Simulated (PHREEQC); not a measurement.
Predominance of Ag at 25 °C: total Ag 0.0009 mol/kgw, S(6) 0.00021, in an inert sodium salt; pH is set by adding NaOH or an inert acid, and the ionic strength runs from 0.10 to 0.25 mol/kgw over the map. No CO2 enters from the air. The second axis is pe, inside the stability field of water, with full redox equilibrium. The run lets Ag2O, Ag2SO4, Acanthite, AgMetal precipitate or redissolve, and no other solid.  Each point names the form that holds most of the Ag.

The numbers come from PHREEQC with the ion-association model, wateq4f.dat.

### Question
Which form predominates at each of these points? (1) pH 4, pe 15 (Eh 0.89 V); (2) pH 13, pe 3 (Eh 0.18 V); (3) pH 13, pe -1 (Eh -0.06 V); (4) pH 5, pe 14 (Eh 0.83 V).

### Answer
(1) Ag+; (2) AgMetal (solid); (3) AgMetal (solid); (4) Ag+.

Phases and species missing from the database can't appear, and slow reactions may keep a real system off this map.
